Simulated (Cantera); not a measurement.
Source: NASA polynomial tables (part measured, part estimated), evaluated in Cantera. Values are per mole of reaction as written; species without (g) are pure solids or liquids, kept so even where they would boil at 1 bar.

Question: Between 300 and 725 K, where is each reaction favourable under standard conditions?
- 2 H2O(g) + ZrO2 ⇌ 2 H2O2(g) + Zr

Answer: 
- 2 H2O(g) + ZrO2 ⇌ 2 H2O2(g) + Zr: ΔG° is 1285 kJ at 300 K and 1253 kJ at 725 K; it stays positive (K < 1). ΔH° is 1304 kJ and ΔS° 70 J/K at 725 K.
